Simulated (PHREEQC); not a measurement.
Part of a PHREEQC output (ion-association model, phreeqc.dat) (species under 1e-09 mol/kgw left out):

```
Initial solution 1.

-----------------------------Solution composition------------------------------

	Elements           Molality       Moles

	Ca                3.730e-03   3.730e-03
	Cl                6.810e-03   6.810e-03
	F                 5.940e-06   5.940e-06
	K                 2.090e-03   2.090e-03
	Mg                2.300e-03   2.300e-03
	Na                3.030e-03   3.030e-03
	S(6)              8.710e-03   8.710e-03
	Zn                1.530e-04   1.530e-04

----------------------------Description of solution----------------------------

                                       pH  =   2.430
                                       pe  =  12.400
    Specific Conductance (µS/cm,  25°C)  = 3282
                        Density (g/cm³)  =   0.99829
                               Volume (L)  =   1.00317
                        Activity of water  =   0.999
                 Ionic strength (mol/kgw)  =   2.955e-02
                       Mass of water (kg)  =   1.000e+00
                 Total alkalinity (eq/kg)  =  -5.578e-03
                       Temperature (°C)  =  25.00
                  Electrical balance (eq)  =  -1.172e-03
 Percent error, 100*(Cat-|An|)/(Cat+|An|)  =  -3.06
                               Iterations  =   4
                                  Total H  = 1.110180e+02
                                  Total O  = 5.554106e+01

----------------------------Distribution of species----------------------------

                                               Log       Log       Log    mole V
   Species          Molality    Activity  Molality  Activity     Gamma  cm³/mol

   H+              4.248e-03   3.715e-03    -2.372    -2.430    -0.058      0.00
   H2O             5.551e+01   9.995e-01     1.744    -0.000     0.000     18.07
Ca            3.730e-03
   Ca+2            2.869e-03   1.546e-03    -2.542    -2.811    -0.269    -17.74
   CaSO4           8.366e-04   8.423e-04    -3.077    -3.075     0.003      7.50
   CaHSO4+         2.418e-05   2.057e-05    -4.616    -4.687    -0.070     (0)
Cl            6.810e-03
   Cl-             6.809e-03   5.765e-03    -2.167    -2.239    -0.072     18.21
   ZnCl+           1.059e-06   8.982e-07    -5.975    -6.047    -0.072    -13.90
   ZnCl2           5.386e-09   5.422e-09    -8.269    -8.266     0.003    102.03
F             5.940e-06
   HF              4.841e-06   4.874e-06    -5.315    -5.312     0.003     12.50
   F-              1.035e-06   8.747e-07    -5.985    -6.058    -0.073     -1.18
   MgF+            6.147e-08   5.233e-08    -7.211    -7.281    -0.070    -10.47
   NaF             1.273e-09   1.282e-09    -8.895    -8.892     0.003      7.26
K             2.090e-03
   K+              2.047e-03   1.731e-03    -2.689    -2.762    -0.073      9.13
   KSO4-           4.350e-05   3.726e-05    -4.362    -4.429    -0.067     34.24
Mg            2.300e-03
   Mg+2            1.654e-03   9.054e-04    -2.781    -3.043    -0.262    -21.43
   MgSO4           6.459e-04   6.504e-04    -3.190    -3.187     0.003      5.84
   MgF+            6.147e-08   5.233e-08    -7.211    -7.281    -0.070    -10.47
Na            3.030e-03
   Na+             2.984e-03   2.547e-03    -2.525    -2.594    -0.069     -1.28
   NaSO4-          4.566e-05   3.911e-05    -4.340    -4.408    -0.067     14.97
   NaF             1.273e-09   1.282e-09    -8.895    -8.892     0.003      7.26
S(6)          8.710e-03
   SO4-2           5.768e-03   3.064e-03    -2.239    -2.514    -0.275     15.04
   HSO4-           1.301e-03   1.107e-03    -2.886    -2.956    -0.070     40.41
   CaSO4           8.366e-04   8.423e-04    -3.077    -3.075     0.003      7.50
   MgSO4           6.459e-04   6.504e-04    -3.190    -3.187     0.003      5.84
   NaSO4-          4.566e-05   3.911e-05    -4.340    -4.408    -0.067     14.97
   KSO4-           4.350e-05   3.726e-05    -4.362    -4.429    -0.067     34.24
   ZnSO4           4.130e-05   4.158e-05    -4.384    -4.381     0.003     21.71
   CaHSO4+         2.418e-05   2.057e-05    -4.616    -4.687    -0.070     (0)
   Zn(SO4)2-2      1.979e-06   1.036e-06    -5.704    -5.985    -0.281    -12.39
Zn            1.530e-04
   Zn+2            1.087e-04   5.788e-05    -3.964    -4.237    -0.273    -24.97
   ZnSO4           4.130e-05   4.158e-05    -4.384    -4.381     0.003     21.71
   Zn(SO4)2-2      1.979e-06   1.036e-06    -5.704    -5.985    -0.281    -12.39
   ZnCl+           1.059e-06   8.982e-07    -5.975    -6.047    -0.072    -13.90
   ZnCl2           5.386e-09   5.422e-09    -8.269    -8.266     0.003    102.03

------------------------------Saturation indices-------------------------------

  Phase               SI** log IAP   log K(298 K,   1 atm)

  Fluorite         -4.33    -14.93  -10.60  CaF2
  Gypsum           -0.74     -5.32   -4.58  CaSO4:2H2O
  H2(g)           -29.71    -32.81   -3.10  H2
  H2O(g)           -1.50     -0.00    1.50  H2O
  Halite           -6.40     -4.83    1.57  NaCl
  O2(g)           -23.87    -26.76   -2.89  O2
  Sylvite          -5.90     -5.00    0.90  KCl
  Zn(OH)2(e)      -10.88      0.62   11.50  Zn(OH)2

**For a gas, SI = log10(fugacity). Fugacity = pressure * phi / 1 atm.
  For ideal gases, phi = 1.
```

### Question
What share of the Mg does its main species hold, and what mean charge does dissolved Mg carry?

### Answer
Mg+2 holds 72 % of the Mg; over all its species the charge per Mg is 1.44.

No solid was allowed to form. Rows of some solids may be left out of the saturation table.
